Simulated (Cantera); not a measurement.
Reactions in the system Hg-N-O

Source: NASA polynomial tables (part measured, part estimated), evaluated in Cantera. Values are per mole of reaction as written; species without (g) are pure solids or liquids, kept so even where they would boil at 1 bar.

N(g) + 2 HgO ⇌ 2 Hg + NO2(g)

```
T (K)  ΔH° (kJ)  ΔS° (J/K)  ΔG° (kJ)  log10 K
-----  --------  ---------  --------  -------
375      -258.3       94.2    -293.6    40.90
425      -259.4       91.4    -298.3    36.66
475      -260.6       88.7    -302.8    33.30
525      -261.9       86.1    -307.2    30.56
575      -263.3       83.6    -311.4    28.29
625      -264.7       81.3    -315.5    26.37
675      -266.2       79.0    -319.5    24.73
725      -267.7       76.9    -323.4    23.30
775      -269.2       74.9    -327.2    22.05
```
